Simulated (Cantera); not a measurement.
What does this Cantera script print?

```python
import numpy as np
import cantera as ct

gas_names = """
    C CCL CCL2 CCL3 CCL4 CH CHCL CHCL3 CH2 CH2CL2 CH3 CH3CL CH4 C2 C2CL2 C2CL4 C2CL6 C2H C2HCL
    C2H2,acetylene C2H2,vinylidene C2H3,vinyl C2H4 C2H5 C2H6 C3 C3H3,propargyl C3H4,allene C3H4,propyne
    C3H4,cyclo- C3H5,allyl C3H6,propylene C3H6,cyclo- C3H7,n-propyl C3H7,i-propyl C3H8 C4 C4H2
    C4H4,1,3-cyclo- C4H6,butadiene C4H6,2-butyne C4H6,cyclo- C4H8,1-butene C4H8,cis2-buten
    C4H8,tr2-butene C4H8,isobutene C4H8,cyclo- C4H9,n-butyl C4H9,i-butyl C4H9,s-butyl C4H9,t-butyl
    C4H10,isobutane C4H10,n-butane C5 C5H6,1,3cyclo- C5H8,cyclo- C5H10,1-pentene C5H10,cyclo-
    C5H11,pentyl C5H11,t-pentyl C5H12,n-pentane C5H12,i-pentane CH3C(CH3)2CH3 C6H2 C6H5,phenyl C6H6
    C6H10,cyclo- C6H12,1-hexene C6H12,cyclo- C6H13,n-hexyl C7H7,benzyl C7H8 C7H14,1-heptene
    C7H15,n-heptyl C7H16,n-heptane C8H8,styrene C8H10,ethylbenz C8H16,1-octene C8H17,n-octyl
    C8H18,isooctane C8H18,n-octane C9H19,n-nonyl C10H8,naphthale C10H21,n-decyl C12H9,o-bipheny
    C12H10,bipheny CL CL2 H HCL H2 Si SiC SiC2 SiC4H12 SiCL SiCL2 SiCL3 SiCL4 SiH SiHCL3 SiH2 SiH2CL2
    SiH3 SiH3CL SiH4 Si2 Si2C Si3
""".split()
cond_names = """
    C(gr) C6H6(L) C7H8(L) C8H18(L),n-octa Si(cr) Si(L) SiC(b)
""".split()


def load(file, names, dense=False):
    # The tables refer to 1 bar. Condensed volumes are neglected.
    table = {s.name: s for s in ct.Species.list_from_file(file)}
    out = []
    for n in names:
        d = dict(table[n].input_data)
        d["thermo"] = dict(d["thermo"], **{"reference-pressure": 1e5})
        if dense:
            d["equation-of-state"] = {"model": "constant-volume", "density": "1e6 g/cm^3"}
        out.append(ct.Species.from_dict(d))
    return out


gas = ct.Solution(thermo="ideal-gas", species=load("nasa_gas.yaml", gas_names))
cond = {s.name: ct.Solution(thermo="fixed-stoichiometry", species=[s], name=s.name)
        for s in load("nasa_condensed.yaml", cond_names, dense=True)}
atoms = {
    'CH3SiCl3': {'C': 1, 'H': 3, 'Si': 1, 'CL': 3},
    'HCl': {'H': 1, 'CL': 1},
    'H2': {'H': 2},
}
top_T = {'C(gr)': 4500, 'SiC(b)': 3050}  # K; cautious upper limits of use, not melting points


def equilibrate(T, P, feed):
    n = {}
    for name, mol in feed.items():
        for a, k in atoms[name].items():
            n[a] = n.get(a, 0.0) + k * mol
    gas.TPX = T, P, n
    mass = sum(n.values()) * gas.mean_molecular_weight
    gas.equilibrate("TP")
    valid = [c for c in cond.values() if c.min_temp <= T <= top_T.get(c.name, c.max_temp)]
    mix = ct.Mixture([(gas, mass / gas.mean_molecular_weight)] + [(c, 0.0) for c in valid])
    mix.T, mix.P = T, P
    mix.equilibrate("TP", solver="vcs", rtol=1e-11, max_steps=5000)
    return mix


results = []
feed = {'CH3SiCl3': 1, 'HCl': 0.39, 'H2': 1.1}  # mol
T = 1498  # K
P = 2600  # Pa
mix = equilibrate(T, P, feed)
results.append((T, P, feed, dict(zip(mix.species_names, mix.species_moles))))
print(gas.report(threshold=0.001))
for i in range(1, mix.n_phases):
    print(f"{mix.phase(i).name:16s} {mix.phase_moles(i):12.5e} mol")
```

Output:

```
       temperature   1498 K
          pressure   2600 Pa
           density   0.0063102 kg/m^3
  mean mol. weight   30.229 kg/kmol
   phase of matter   gas

                          1 kg             1 kmol
                     ---------------   ---------------
          enthalpy       -1.2275e+06       -3.7107e+07  J
   internal energy       -1.6396e+06       -4.9562e+07  J
           entropy            8785.5        2.6557e+05  J/K
    Gibbs function       -1.4388e+07       -4.3493e+08  J
 heat capacity c_p            1188.6             35929  J/K
 heat capacity c_v            913.54             27615  J/K

                      mass frac. Y      mole frac. X     chem. pot. / RT
                     ---------------   ---------------   ---------------
               HCL           0.74258            0.6157           -36.945
                H2          0.021906           0.32846           -23.362
             SiCL2          0.087622          0.026758            -60.04
             SiCL3          0.052012          0.011695           -85.304
             SiCL4          0.091726          0.016321           -110.57
     [ +104 minor]         0.0041558         0.0010673

C(gr)             2.44317e-01 mol
Si(cr)            0.00000e+00 mol
SiC(b)            7.55626e-01 mol
```

These are equilibrium values from Cantera (NASA tables, ideal gas, pure condensed phases), not measurements of a reactor. The feed counts by its element totals alone. The tables' values for SiCl3 are old estimates; treat these amounts as uncertain.
